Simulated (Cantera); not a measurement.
Input (Python, Cantera) and output of one run.

```python
import numpy as np
import cantera as ct

gas_names = """
    O3 CH3OH H2O
""".split()
cond_names = """
    Ta(cr) Ta(L) TaC(s) TaC(L)
""".split()


# ... load() reads the species with a 1 bar reference pressure and builds the phases ...
species = {s.name: s for s in load("nasa_gas.yaml", gas_names) + load("nasa_condensed.yaml", cond_names)}
# Each term lists the table entries of one substance; the one whose range holds T is used.
reactions = {
    '3 Ta + O3(g) + 3 CH3OH(g) = 3 TaC + 6 H2O(g)':
        [(-3, ['Ta(cr)', 'Ta(L)']), (-1, ['O3']), (-3, ['CH3OH']), (3, ['TaC(s)', 'TaC(L)']), (6, ['H2O'])],
}


def pick(names, T):
    return next(species[n] for n in names if species[n].thermo.min_temp <= T <= species[n].thermo.max_temp)


results = []
for label, terms in reactions.items():
    print(label)
    print("     T/K   dH/kJ  dS/(J/K)   dG/kJ   log10 K")
    for T in [875, 925, 975, 1025, 1075]:
        used = [(nu, pick(names, T)) for nu, names in terms]
        dH = sum(nu * s.thermo.h(T) for nu, s in used) / 1e6
        dS = sum(nu * s.thermo.s(T) for nu, s in used) / 1e3
        dG = dH - T * dS / 1e3
        logK = -dG * 1e6 / (ct.gas_constant * T * np.log(10))
        results.append((label, T, dH, dS, dG, logK, [s.name for _, s in used]))
        print(f"{T:8g} {dH:8.1f} {dS:8.1f} {dG:8.1f} {logK:8.2f}")
```

Result:

```
3 Ta + O3(g) + 3 CH3OH(g) = 3 TaC + 6 H2O(g)
     T/K   dH/kJ  dS/(J/K)   dG/kJ   log10 K
     875  -1405.4    215.6  -1594.0    95.16
     925  -1405.5    215.4  -1604.8    90.62
     975  -1405.8    215.2  -1615.6    86.55
    1025  -1406.1    214.8  -1626.3    82.88
    1075  -1406.5    214.4  -1637.1    79.54
```

Standard-state values (1 bar) from the NASA 1993 polynomials, evaluated with Cantera. TaC: taken at fixed stoichiometry. Condensed species are held in their standard states even where they would react or evaporate.
